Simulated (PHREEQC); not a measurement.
Predominance of As at 40 °C: total As 4e-05 mol/kgw, Br 0.005, in an inert sodium salt; pH is set by adding NaOH or an inert acid, and the ionic strength runs from 0.12 to 0.57 mol/kgw over the map. No CO2 enters from the air. The second axis is pe, inside the stability field of water, with full redox equilibrium. Only these solids could form: Arsenolite, As_native.  Each point names the form that holds most of the As.

Model: ion-association model, wateq4f.dat, run in PHREEQC.

**Question.** Which form predominates at each of these points? (1) pH 1, pe 14 (Eh 0.87 V); (2) pH 5, pe 7 (Eh 0.43 V); (3) pH 13, pe 6 (Eh 0.37 V); (4) pH 8, pe 7 (Eh 0.43 V); (5) pH 7, pe -3 (Eh -0.19 V); (6) pH 1, pe 0 (Eh 0.00 V).

**Answer.** (1) H3AsO4 (aq); (2) H2AsO4-; (3) AsO4-3; (4) HAsO4-2; (5) H3AsO3 (aq); (6) As_native (solid).

Phases and species missing from the database can't appear, and slow reactions may keep a real system off this map. At this temperature some constants are extrapolated from 25 °C, and those without enthalpy data are left unchanged. Bromine and chlorine redox is not in the database.
